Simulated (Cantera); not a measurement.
A Cantera script and what it prints.

```python
import numpy as np
import cantera as ct

gas_names = """
    F FO FO2 F2 F2O FS2F,fluorodisu O O2 O3 S SF SF2 SF3 SF4 SF5 SF6 SO SOF2 SO2 SO2F2 SO3 S2
    S2F2,thiothiony S2O S8
""".split()
cond_names = """
    S(cr1) S(cr2) S(L)
""".split()


# ... load() reads the species with a 1 bar reference pressure and builds the phases ...
atoms = {
    'SF6': {'S': 1, 'F': 6},
    'O2': {'O': 2},
}
top_T = {}  # K; cautious upper limits of use, not melting points


# ... equilibrate(T, P, feed) seeds the gas with the atoms and calls Mixture.equilibrate('TP', solver="vcs", rtol=1e-11, max_steps=5000) ...
results = []
T = 3400  # K
P = 100000  # Pa
for m in [0.16, 0.26, 0.41, 0.65, 1, 1.6, 2.6, 4.1]:
    feed = {'SF6': 1, 'O2': m}  # mol
    mix = equilibrate(T, P, feed)
    results.append((T, P, feed, dict(zip(mix.species_names, mix.species_moles))))

top = {s: max(r[3][s] / sum(r[3][g] for g in gas_names) for r in results) for s in gas_names}
cols = sorted((s for s in top if top[s] > 0.001), key=lambda s: -top[s])[:5]
seen = [c for c in cond_names if any(r[3].get(c, 0) > 1e-12 for r in results)]
print("log10 of partial pressures in bar; condensed amounts in mol")
print(f"{'n(O2)':>10s}" + "".join(f"{s[:9]:>10s}" for s in cols + seen))
for T, P, feed, n in results:
    ng = sum(n[g] for g in gas_names)
    print(f"{feed['O2']:10.4g}" + "".join(f"{np.log10(max(n[s] / ng * P / 1e5, 1e-99)):10.3f}" for s in cols)
          + "".join(f"{n.get(c, 0):10.4g}" for c in seen))
```

Result:

```
log10 of partial pressures in bar; condensed amounts in mol
     n(O2)         F        O2         O         S        SO
      0.16    -0.068    -3.331    -2.085    -1.141    -1.494
      0.26    -0.071    -2.884    -1.862    -1.211    -1.340
      0.41    -0.077    -2.448    -1.644    -1.319    -1.230
      0.65    -0.088    -1.989    -1.414    -1.492    -1.174
         1    -0.107    -1.575    -1.207    -1.714    -1.188
       1.6    -0.143    -1.193    -1.016    -1.982    -1.265
       2.6    -0.200    -0.893    -0.866    -2.249    -1.383
       4.1    -0.275    -0.684    -0.762    -2.483    -1.512
```

Equilibrium computed with Cantera from the NASA thermochemical tables; the gas is ideal and each condensed phase is pure. The tables' values for SOF2 are old estimates; treat these amounts as uncertain.
